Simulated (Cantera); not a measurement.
What does this Cantera script print?

```python
import numpy as np
import cantera as ct

gas_names = """
    H2O H2O2
""".split()
cond_names = """
    V2O5(s) V2O5(L) VO(s) VO(L)
""".split()


# ... load() reads the species with a 1 bar reference pressure and builds the phases ...
species = {s.name: s for s in load("nasa_gas.yaml", gas_names) + load("nasa_condensed.yaml", cond_names)}
# Each term lists the table entries of one substance; the one whose range holds T is used.
reactions = {
    'V2O5 + 3 H2O(g) = 3 H2O2(g) + 2 VO':
        [(-1, ['V2O5(s)', 'V2O5(L)']), (-3, ['H2O']), (3, ['H2O2']), (2, ['VO(s)', 'VO(L)'])],
}


def pick(names, T):
    return next(species[n] for n in names if species[n].thermo.min_temp <= T <= species[n].thermo.max_temp)


results = []
for label, terms in reactions.items():
    print(label)
    print("     T/K   dH/kJ  dS/(J/K)   dG/kJ   log10 K")
    for T in [1123, 1323, 1523, 1723, 1923, 2123, 2323, 2523, 2723, 2923]:
        used = [(nu, pick(names, T)) for nu, names in terms]
        dH = sum(nu * s.thermo.h(T) for nu, s in used) / 1e6
        dS = sum(nu * s.thermo.s(T) for nu, s in used) / 1e3
        dG = dH - T * dS / 1e3
        logK = -dG * 1e6 / (ct.gas_constant * T * np.log(10))
        results.append((label, T, dH, dS, dG, logK, [s.name for _, s in used]))
        print(f"{T:8g} {dH:8.1f} {dS:8.1f} {dG:8.1f} {logK:8.2f}")
```

Output:

```
V2O5 + 3 H2O(g) = 3 H2O2(g) + 2 VO
     T/K   dH/kJ  dS/(J/K)   dG/kJ   log10 K
    1123    932.4      3.3    928.7   -43.20
    1323    932.8      3.6    928.0   -36.64
    1523    934.7      4.9    927.2   -31.80
    1723    937.9      6.9    926.0   -28.07
    1923    942.4      9.3    924.4   -25.11
    2123   1055.1     64.0    919.1   -22.61
    2323   1055.3     64.2    906.3   -20.38
    2523   1055.6     64.3    893.4   -18.50
    2723   1055.8     64.3    880.6   -16.89
    2923   1055.9     64.4    867.7   -15.51
```

Source: NASA polynomial tables (part measured, part estimated), evaluated in Cantera. VO: taken at fixed stoichiometry. Condensed species are held in their standard states even where they would react or evaporate.
